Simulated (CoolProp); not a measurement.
A single-stage vapour-compression cycle with isopentane: evaporating at 262.15 K (dew point), condensing at 312.15 K (bubble point), superheat 2 K, subcooling 5 K, compressor efficiency 0.85, no pressure losses. Each further row changes one setting.

The numbers come from the reference Helmholtz-energy equation of state, Lemmon 2006 in CoolProp. It is a short technical equation, of lower accuracy than the large ones.

```
case                              cooling COP  pressure ratio  discharge temperature (K)  refrigerating effect (kJ/kg)  volumetric capacity (kJ/m³)
--------------------------------  -----------  --------------  -------------------------  ----------------------------  ---------------------------
as stated                                3.78            7.00                      312.9                           275                          192
evaporating temperature 267.15 K         4.38            5.55                      312.3                           282                          245
condensing temperature 307.15 K          4.31            5.95                      308.8                           286                          200
subcooling 10 K                          3.94            7.00                      312.9                           286                          200
superheat 12 K                           3.83            7.00                      323.0                           290                          195
compressor efficiency 0.75               3.34            7.00                      318.4                           275                          192
```
